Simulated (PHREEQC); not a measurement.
Part of a PHREEQC output (ion-association model, phreeqc.dat) (species under 1e-09 mol/kgw left out):

```
Initial solution 1.

-----------------------------Solution composition------------------------------

	Elements           Molality       Moles

	Cl                4.570e-03   4.570e-03
	Cu(2)             1.700e-03   1.700e-03
	Fe(3)             3.900e-04   3.900e-04
	S(6)              1.200e-02   1.200e-02

----------------------------Description of solution----------------------------

                                       pH  =   1.770      Charge balance
                                       pe  =   4.000
    Specific Conductance (µS/cm,   5°C)  = 4423
                        Density (g/cm³)  =   1.00114
                               Volume (L)  =   1.00033
                        Activity of water  =   0.999
                 Ionic strength (mol/kgw)  =   3.035e-02
                       Mass of water (kg)  =   1.000e+00
                 Total alkalinity (eq/kg)  =  -2.478e-02
                       Temperature (°C)  =   5.00
                  Electrical balance (eq)  =   3.931e-13
 Percent error, 100*(Cat-|An|)/(Cat+|An|)  =   0.00
                               Iterations  =  12
                                  Total H  = 1.110364e+02
                                  Total O  = 5.555422e+01

----------------------------Distribution of species----------------------------

                                               Log       Log       Log    mole V
   Species          Molality    Activity  Molality  Activity     Gamma  cm³/mol

   H+              1.937e-02   1.699e-02    -1.713    -1.770    -0.057      0.00
   H2O             5.551e+01   9.994e-01     1.744    -0.000     0.000     18.02
Cl            4.570e-03
   Cl-             4.566e-03   3.878e-03    -2.340    -2.411    -0.071     17.08
   CuCl+           3.004e-06   2.555e-06    -5.522    -5.593    -0.070      7.97
   FeCl+2          1.192e-06   6.426e-07    -5.924    -6.192    -0.268     (0)
   FeCl2+          2.563e-08   2.196e-08    -7.591    -7.658    -0.067     (0)
   CuCl2           4.191e-09   4.221e-09    -8.378    -8.375     0.003     -1.33
Cu(2)         1.700e-03
   Cu+2            1.264e-03   6.994e-04    -2.898    -3.155    -0.257    -26.29
   CuSO4           4.330e-04   4.361e-04    -3.363    -3.360     0.003      9.62
   CuCl+           3.004e-06   2.555e-06    -5.522    -5.593    -0.070      7.97
   CuCl2           4.191e-09   4.221e-09    -8.378    -8.375     0.003     -1.33
Fe(3)         3.900e-04
   FeSO4+          3.053e-04   2.616e-04    -3.515    -3.582    -0.067     (0)
   Fe+3            3.529e-05   1.083e-05    -4.452    -4.965    -0.513     (0)
   FeHSO4+2        2.423e-05   1.285e-05    -4.616    -4.891    -0.275     (0)
   Fe(SO4)2-       2.184e-05   1.864e-05    -4.661    -4.730    -0.069     (0)
   FeOH+2          2.159e-06   1.164e-06    -5.666    -5.934    -0.268     (0)
   FeCl+2          1.192e-06   6.426e-07    -5.924    -6.192    -0.268     (0)
   FeCl2+          2.563e-08   2.196e-08    -7.591    -7.658    -0.067     (0)
   Fe(OH)2+        1.170e-08   1.006e-08    -7.932    -7.998    -0.066     (0)
   Fe2(OH)2+4      1.117e-09   8.844e-11    -8.952   -10.053    -1.101     (0)
S(6)          1.200e-02
   SO4-2           6.588e-03   3.541e-03    -2.181    -2.451    -0.270     10.73
   HSO4-           4.606e-03   3.931e-03    -2.337    -2.405    -0.069     38.31
   CuSO4           4.330e-04   4.361e-04    -3.363    -3.360     0.003      9.62
   FeSO4+          3.053e-04   2.616e-04    -3.515    -3.582    -0.067     (0)
   FeHSO4+2        2.423e-05   1.285e-05    -4.616    -4.891    -0.275     (0)
   Fe(SO4)2-       2.184e-05   1.864e-05    -4.661    -4.730    -0.069     (0)

------------------------------Saturation indices-------------------------------

  Phase               SI** log IAP   log K(278 K,   1 atm)

  Fe(OH)3(a)       -4.55      0.34    4.89  Fe(OH)3
  Goethite          0.58      0.34   -0.24  FeOOH
  H2(g)           -11.56    -14.60   -3.03  H2
  H2O(g)           -2.06     -0.00    2.06  H2O
  Hematite          3.07      0.69   -2.38  Fe2O3
  O2(g)           -67.39    -70.11   -2.71  O2

**For a gas, SI = log10(fugacity). Fugacity = pressure * phi / 1 atm.
  For ideal gases, phi = 1.
```

### Question
What share of the Cu does its main species hold, and what mean charge does dissolved Cu carry?

### Answer
Cu+2 holds 74 % of the Cu; over all its species the charge per Cu is 1.49.

No solid was allowed to form. Examples of supersaturated solids here: Hematite (slow to form), Goethite (slow to form). Others may be too. Constants without temperature data keep their 25 °C values here. Rows of some solids may be left out of the saturation table. The pe isn't typed and stays at its default of 4, so the indices of metals, sulfur and redox gases mean little. Solids whose constants lack an enthalpy keep their 25 °C log K in the table.
